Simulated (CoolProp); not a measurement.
The fluid at 254.83 K and 0.704 MPa is compressed adiabatically to 3.5 MPa with isentropic efficiency 0.8. The same conditions are run with several fluids, on thermodynamics alone (safety and materials aside).

The numbers come from the reference Helmholtz-energy equation of state of each fluid (CHF3 (R23): Penoncello 2003; nitrogen: Span 2000; ethylene: Smukala 2000; hydrogen chloride: Thol 2018; R13: Platzer 1990) in CoolProp. The equations of Platzer and Polt are older, rougher fits.

Q: Rank CHF3 (R23), nitrogen, ethylene, hydrogen chloride, R13 by work (kJ/kg), highest first.

A: nitrogen (193), ethylene (164), hydrogen chloride (136), CHF3 (R23) (61.1), R13 (37.5)

```
fluid              final temperature (K)    final phase  final density (kg/m³)
-----------------  ---------------------  -------------  ---------------------
CHF3 (R23)                         355.4            gas                   97.7
nitrogen                           440.4  supercritical                   26.4
ethylene                           372.8            gas                   35.1
hydrogen chloride                  433.1            gas                   37.8
R13                                338.1            gas                    171
```
